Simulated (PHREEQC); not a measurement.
PHREEQC input (Pitzer model, pitzer.dat):

```
SOLUTION 1
  temp 25
  pressure 50
  units mol/kgw
  pH 7 charge
  S(6) 0.5
  Na 0.517
  B 0.034
  Cl 3.9e-05
  K 3.9e-05
  C(4) 1 CO2(g) 0
END
```

Output:

```
Initial solution 1.

-----------------------------Solution composition------------------------------

	Elements           Molality       Moles

	B                 3.400e-02   3.400e-02
	C(4)              2.816e-02   2.816e-02  Equilibrium with CO2(g)
	Cl                3.900e-05   3.900e-05
	K                 3.900e-05   3.900e-05
	Na                5.170e-01   5.170e-01
	S(6)              5.000e-01   5.000e-01

----------------------------Description of solution----------------------------

                                       pH  =   0.899      Charge balance
                                       pe  =   4.000
    Specific Conductance (µS/cm,  25°C)  = 82861
                        Density (g/cm³)  =   1.04392
                               Volume (L)  =   1.01900
                        Activity of water  =   0.981
                 Ionic strength (mol/kgw)  =   9.156e-01
                       Mass of water (kg)  =   1.000e+00
                 Total alkalinity (eq/kg)  =  -4.830e-01
                       Total CO2 (mol/kg)  =   2.816e-02
                       Temperature (°C)  =  25.00
                           Pressure (atm)  = 50.00
                  Electrical balance (eq)  =  -1.389e-10
 Percent error, 100*(Cat-|An|)/(Cat+|An|)  =  -0.00
                               Iterations  =  21
                         Gamma iterations  =   5
                      Osmotic coefficient  =   0.82866
                         Density of water  =   0.99925
                                  Total H  = 1.115974e+02
                                  Total O  = 5.766453e+01

----------------------------Distribution of species----------------------------

                                                    MacInnes  MacInnes
                                MacInnes       Log       Log       Log    mole V
   Species          Molality    Activity  Molality  Activity     Gamma  cm³/mol

   H+              1.908e-01   1.263e-01    -0.719    -0.899    -0.179      0.00
   OH-             1.511e-13   8.186e-14   -12.821   -13.087    -0.266     -2.07
   H2O             5.551e+01   9.812e-01     1.744    -0.008     0.000     18.03
B             3.400e-02
   B(OH)3          3.400e-02   3.114e-02    -1.469    -1.507    -0.038     39.09
   B(OH)4-         3.465e-10   1.564e-10    -9.460    -9.806    -0.345     (0)
   B3O3(OH)4-      2.607e-11   8.662e-12   -10.584   -11.062    -0.479     (0)
   B4O5(OH)4-2     1.268e-19   5.624e-21   -18.897   -20.250    -1.353     (0)
C(4)          2.816e-02
   CO2             2.816e-02   3.159e-02    -1.550    -1.501     0.050     34.41
   HCO3-           2.286e-07   1.176e-07    -6.641    -6.930    -0.289     27.17
   CO3-2           5.082e-16   4.495e-17   -15.294   -16.347    -1.053      0.58
Cl            3.900e-05
   Cl-             3.900e-05   2.379e-05    -4.409    -4.624    -0.215     18.93
K             3.900e-05
   K+              3.900e-05   2.229e-05    -4.409    -4.652    -0.243      9.95
Na            5.170e-01
   Na+             5.170e-01   3.325e-01    -0.287    -0.478    -0.192     -0.20
S(6)          5.000e-01
   HSO4-           2.922e-01   1.842e-01    -0.534    -0.735    -0.200     40.95
   SO4-2           2.078e-01   1.597e-02    -0.682    -1.797    -1.114     19.63

------------------------------Saturation indices-------------------------------

  Phase               SI** log IAP   log K(298 K,  50 atm)

  Arcanite         -9.24    -11.10   -1.86  K2SO4
  Borax           -17.67     -5.23   12.44  Na2(B4O5(OH)4):8H2O
  Boric_acid,s     -1.44     -1.51   -0.06  B(OH)3
  Burkeite        -22.14    -22.81   -0.67  Na6CO3(SO4)2
  CO2(g)           -0.00     -1.50   -1.50  CO2	 Pressure   1.0 atm, phi 0.994
  Glaserite       -14.27    -18.03   -3.76  NaK3(SO4)2
  H2O(g)           -1.50     -0.01    1.49  H2O
  Halite           -6.69     -5.10    1.59  NaCl
  K2B4O7:4H2O     -27.29    -13.53   13.77  K2B4O7:4H2O
  Kalicinite      -11.95    -21.90   -9.95  KHCO3
  KB5O8:4H2O      -15.80    -11.26    4.54  KB5O8:4H2O
  Mirabilite       -1.61     -2.84   -1.23  Na2SO4:10H2O
  Misenite        -44.19    -55.18  -10.99  K8H6(SO4)7
  NaB5O8:5H2O     -12.85     -7.10    5.76  NaB5O8:5H2O
  NaBO2:4H2O      -10.60     -1.11    9.49  NaBO2:4H2O
  Nahcolite        -7.01    -17.72  -10.71  NaHCO3
  Natron          -16.40    -17.39   -0.98  Na2CO3:10H2O
  Sylvite         -10.18     -9.28    0.91  KCl
  Thenardite       -2.48     -2.75   -0.27  Na2SO4
  Trona           -23.72    -35.04  -11.32  Na3H(CO3)2:2H2O

**For a gas, SI = log10(fugacity). Fugacity = pressure * phi / 1 atm.
  For ideal gases, phi = 1.
```

Precipitation was switched off in this run. Species that the database lacks are ignored. Under pressure, the constants of complexes without a molar volume in the database are unreliable. Rows of some solids may be left out of the saturation table. The pe isn't typed and stays at its default of 4, so the indices of metals, sulfur and redox gases mean little. Solids without a molar volume get a wrong pressure term in the table.
